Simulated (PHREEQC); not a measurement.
PHREEQC input (ion-association model, phreeqc.dat):

```
SOLUTION 1
  temp 20
  units mol/kgw
  pH 7 charge
  S(6) 0.2
  Cl 0.44
  Cu(2) 0.22
END
```

Output (species under 1e-12 mol/kgw left out):

```
Initial solution 1.

-----------------------------Solution composition------------------------------

	Elements           Molality       Moles

	Cl                4.400e-01   4.400e-01
	Cu(2)             2.200e-01   2.200e-01
	S(6)              2.000e-01   2.000e-01

----------------------------Description of solution----------------------------

                                       pH  =   0.698      Charge balance
                                       pe  =   4.000
    Specific Conductance (µS/cm,  20°C)  = 85780
                        Density (g/cm³)  =   1.03675
                               Volume (L)  =   1.01200
                        Activity of water  =   0.982
                 Ionic strength (mol/kgw)  =   7.971e-01
                       Mass of water (kg)  =   1.000e+00
                 Total alkalinity (eq/kg)  =  -4.000e-01
                       Temperature (°C)  =  20.00
                  Electrical balance (eq)  =   2.391e-09
 Percent error, 100*(Cat-|An|)/(Cat+|An|)  =   0.00
                               Iterations  =  10
                                  Total H  = 1.114124e+02
                                  Total O  = 5.630622e+01

----------------------------Distribution of species----------------------------

                                               Log       Log       Log    mole V
   Species          Molality    Activity  Molality  Activity     Gamma  cm³/mol

   H+              2.667e-01   2.003e-01    -0.574    -0.698    -0.124      0.00
   H2O             5.551e+01   9.820e-01     1.744    -0.008     0.000     18.05
Cl            4.400e-01
   Cl-             4.065e-01   2.533e-01    -0.391    -0.596    -0.205     18.67
   CuCl+           2.954e-02   1.829e-02    -1.530    -1.738    -0.208      3.37
   CuCl2           1.960e-03   2.355e-03    -2.708    -2.628     0.080     24.79
   CuCl3-          3.124e-06   1.935e-06    -5.505    -5.713    -0.208     (0)
   CuCl4-2         1.182e-08   2.183e-09    -7.927    -8.661    -0.733     (0)
Cu(2)         2.200e-01
   Cu+2            1.557e-01   3.442e-02    -0.808    -1.463    -0.655    -25.25
   CuSO4           3.282e-02   3.943e-02    -1.484    -1.404     0.080     12.42
   CuCl+           2.954e-02   1.829e-02    -1.530    -1.738    -0.208      3.37
   CuCl2           1.960e-03   2.355e-03    -2.708    -2.628     0.080     24.79
   CuCl3-          3.124e-06   1.935e-06    -5.505    -5.713    -0.208     (0)
   CuCl4-2         1.182e-08   2.183e-09    -7.927    -8.661    -0.733     (0)
   CuOH+           2.724e-09   1.687e-09    -8.565    -8.773    -0.208     (0)
   Cu2(OH)2+2      2.221e-12   7.519e-13   -11.653   -12.124    -0.470     (0)
S(6)          2.000e-01
   HSO4-           1.333e-01   1.017e-01    -0.875    -0.993    -0.118     40.63
   SO4-2           3.385e-02   5.811e-03    -1.470    -2.236    -0.765     16.90
   CuSO4           3.282e-02   3.943e-02    -1.484    -1.404     0.080     12.42

------------------------------Saturation indices-------------------------------

  Phase               SI** log IAP   log K(293 K,   1 atm)

  H2(g)            -9.44    -12.52   -3.09  H2
  H2O(g)           -1.64     -0.01    1.63  H2O
  O2(g)           -66.13    -68.99   -2.85  O2

**For a gas, SI = log10(fugacity). Fugacity = pressure * phi / 1 atm.
  For ideal gases, phi = 1.
```

This is a speciation only: nothing precipitates in the calculation. Caution: at this ionic strength the ion-association model is outside its range; a Pitzer model would be the better tool where its parameters exist. Complexes and solids missing from the database can't appear. Rows of some solids may be left out of the saturation table. The pe isn't typed and stays at its default of 4, so the indices of metals, sulfur and redox gases mean little. The printed conductance leaves out ions that have no diffusion coefficient in the database.
